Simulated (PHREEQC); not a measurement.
PHREEQC input (ion-association model, wateq4f.dat):

```
SOLUTION 1
  temp 30
  units mol/kgw
  pH 7 charge
  F 0.16824
  Cs 0.028
  Si 4e-05
END
```

Output (species under 1e-12 mol/kgw left out):

```
Initial solution 1.

-----------------------------Solution composition------------------------------

	Elements           Molality       Moles

	Cs                2.800e-02   2.800e-02
	F                 1.682e-01   1.682e-01
	Si                4.000e-05   4.000e-05

----------------------------Description of solution----------------------------

                                       pH  =   2.534      Charge balance
                                       pe  =   4.000
                        Activity of water  =   0.997
                 Ionic strength (mol/kgw)  =   3.139e-02
                       Mass of water (kg)  =   1.000e+00
                 Total alkalinity (eq/kg)  =  -1.402e-01
                       Temperature (°C)  =  30.00
                  Electrical balance (eq)  =  -3.318e-16
 Percent error, 100*(Cat-|An|)/(Cat+|An|)  =  -0.00
                               Iterations  =  20
                                  Total H  = 1.111525e+02
                                  Total O  = 5.550622e+01

----------------------------Distribution of species----------------------------

                                               Log       Log       Log    mole V
   Species          Molality    Activity  Molality  Activity     Gamma  cm³/mol

   H+              3.354e-03   2.923e-03    -2.474    -2.534    -0.060      0.00
   OH-             5.877e-12   4.937e-12   -11.231   -11.307    -0.076     (0)
   H2O             5.551e+01   9.971e-01     1.744    -0.001     0.000     18.09
Cs            2.800e-02
   Cs+             2.800e-02   2.369e-02    -1.553    -1.625    -0.073     (0)
F             1.682e-01
   HF              9.160e-02   9.227e-02    -1.038    -1.035     0.003     (0)
   F-              2.288e-02   1.922e-02    -1.641    -1.716    -0.076     (0)
   H2F2            1.836e-02   1.850e-02    -1.736    -1.733     0.003     (0)
   HF2-            8.395e-03   7.052e-03    -2.076    -2.152    -0.076     (0)
   SiF6-2          4.000e-05   2.088e-05    -4.398    -4.680    -0.282     (0)
Si            4.000e-05
   SiF6-2          4.000e-05   2.088e-05    -4.398    -4.680    -0.282     (0)

------------------------------Saturation indices-------------------------------

  Phase               SI** log IAP   log K(303 K,   1 atm)

  Chalcedony      -10.74    -14.23   -3.49  SiO2
  Cristobalite    -10.71    -14.23   -3.52  SiO2
  H2(g)           -13.07    -16.24   -3.17  H2
  H2O(g)           -1.38     -0.00    1.38  H2O
  O2(g)           -55.39    -58.32   -2.93  O2
  Quartz          -10.32    -14.23   -3.91  SiO2
  Silicagel       -11.27    -14.23   -2.96  SiO2
  SiO2(a)         -11.56    -14.23   -2.67  SiO2

**For a gas, SI = log10(fugacity). Fugacity = pressure * phi / 1 atm.
  For ideal gases, phi = 1.
```

No solid was allowed to form. Species that the database lacks are ignored. wateq4f.dat counts part of the HF as a dimer, H2F2, which phreeqc.dat doesn't know; its constant is uncertain. SiF6-2 is the database's only silicon fluoride. Rows of some solids may be left out of the saturation table. The pe isn't typed and stays at its default of 4, so the indices of metals, sulfur and redox gases mean little.
